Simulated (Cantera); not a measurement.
A closed system holds: 1 mol C2H4, 0.27 mol NH3, 16 mol N2, 0.16 mol H2O, at 1650 K and 1.00 bar.

Method: chemical equilibrium by Gibbs-energy minimisation in Cantera with the NASA 1993 tables (ideal gas, pure condensed phases). Candidate condensed phases: C, C6H6, C7H8, C8H18, H2O; 136 gas species. Equilibrium is a limit: real reactors are often held back by kinetics, nucleation or transport.

Base state: N2 0.855, H2 0.135, CO 0.00848, HCN 0.000940, H 3.34e-5, HNC 2.47e-5, CH4 2.44e-5 (mole fractions); condensed: C(graphite).

What changes in the equilibrium state with this change: C2H4 replaced by C2H5OH?


| species | before | after |
|---|---|---|
| N2 | 0.855 | 0.773 |
| H2 | 0.135 | 0.170 |
| CO | 0.00848 | 0.0556 |
| CH4 | 2.44e-5 | 3.85e-5 |
| H | 3.34e-5 | 3.75e-5 |
| C(graphite), mol | 1.82 | 0.818 |

What changes in the equilibrium state with this change: C2H4 replaced by acetone?


```csv
species,before,after
N2,0.855,0.773
H2,0.135,0.170
CO,0.00848,0.0556
CH4,2.44e-5,3.85e-5
H,3.34e-5,3.75e-5
"C(graphite), mol",1.82,1.82
```
The feed counts by its element totals alone.

What changes in the equilibrium state with this change: temperature from 1650 K to 2098.15 K?


```json
[
 {"species": "N2", "before": "0.855", "after": "0.851"},
 {"species": "H2", "before": "0.135", "after": "0.131"},
 {"species": "CO", "before": "0.00848", "after": "0.00848"},
 {"species": "HCN", "before": "0.000940", "after": "0.00712"},
 {"species": "H", "before": "3.34e-5", "after": "0.00112"},
 {"species": "C2H2 (acetylene)", "before": "6.18e-6", "after": "0.000188"},
 {"species": "HNC", "before": "2.47e-5", "after": "0.000480"},
 {"species": "CH4", "before": "2.44e-5", "after": "5.72e-6"},
 {"species": "C(graphite), mol", "before": "1.82", "after": "1.69"}
]
```
